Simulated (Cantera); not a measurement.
A closed system holds: 1 mol c-C4F8, held at 1850 °C and 0.00990 bar.

Method: chemical equilibrium by Gibbs-energy minimisation in Cantera with the NASA 1993 tables (ideal gas, pure condensed phases). Candidate condensed phases: C; 13 gas species. The feed counts by its element totals alone. The tables' values for C2F4 are old estimates; treat these amounts as uncertain. Gases not in the tables: C2F6 and larger saturated fluorocarbons. Rates play no part.

What is the equilibrium state?


```
Quantity           Result
--------------  ---------
x(CF4)              0.651
x(CF2)              0.236
x(F)               0.0976
x(CF3)             0.0146
x(CF)            0.000801
x(C2F4)           1.02e-5
x(C2F2)           3.97e-6
n(C(graphite))   1.76 mol
gas amount      2.485 mol
```
